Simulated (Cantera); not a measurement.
## NiS + H₂ (hydrogen reduction and annealing atmospheres)

Input: 1 mol NiS, a varied amount of H₂, equilibrated at 9.90 mbar.

Method: chemical equilibrium by Gibbs-energy minimisation in Cantera with the NASA 1993 tables (ideal gas, pure condensed phases). Candidate condensed phases: Ni, NiS, NiS₂, Ni₃S₂, Ni₃S₄, S; 9 gas species. Metal and sulfide melt together well below either melting point, which pure phases cannot show. Mutual solubility and eutectic melting of coexisting phases are not modelled. Kinetics and transport are ignored.

Stable condensed phases:

```
T in K \ n(H₂) in mol
          15  18  21  25  31  37  44  53  64  77  93 110 140
   1825    A   A   A   A   A   A   A   A   A   A   A   A   A
   1725    B   B   B   A   A   A   A   A   A   A   A   A   A
   1625    B   B   B   B   B   B   A   A   A   A   A   A   A
   1525    C   C   B   B   B   B   B   B   A   A   A   A   A
   1425    C   C   C   C   B   B   B   B   B   B   A   A   A
   1325    C   C   C   C   C   B   B   B   B   B   B   A   A
   1225    C   C   C   C   C   C   C   B   B   B   B   B   A
   1125    C   C   C   C   C   C   C   C   B   B   B   B   B
   1025    C   C   C   C   C   C   C   C   C   C   B   B   B
    925    C   C   C   C   C   C   C   C   C   C   C   C   C
    825    C   C   C   C   C   C   C   C   C   C   C   C   C
```

A: Ni; B: Ni + Ni₃S₂; C: Ni₃S₂.
